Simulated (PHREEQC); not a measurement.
Solution (37 °C): 0.12 mol/kgw FeSO4, 0.00011 mol/kgw CuCl2 and 6.7e-05 mol/kgw CdSO4. Closed to the air; pH follows from the charge balance.

Model: ion-association model, wateq4f.dat, run in PHREEQC.

Question: Give the saturation index SI = log(IAP/K) of Chalcanthite (CuSO4:5H2O), Melanterite (FeSO4:7H2O), Atacamite (Cu2(OH)3Cl), Cu(OH)2 (Cu(OH)2), before anything precipitates. Which could form?

Answer: Chalcanthite -3.99; Melanterite -1.47; Atacamite -3.12; Cu(OH)2 -1.60. All of them are undersaturated. (pH 5.69.)

Away from 25 °C the constants follow the database's enthalpies or fits; those with neither stay at their 25 °C values.
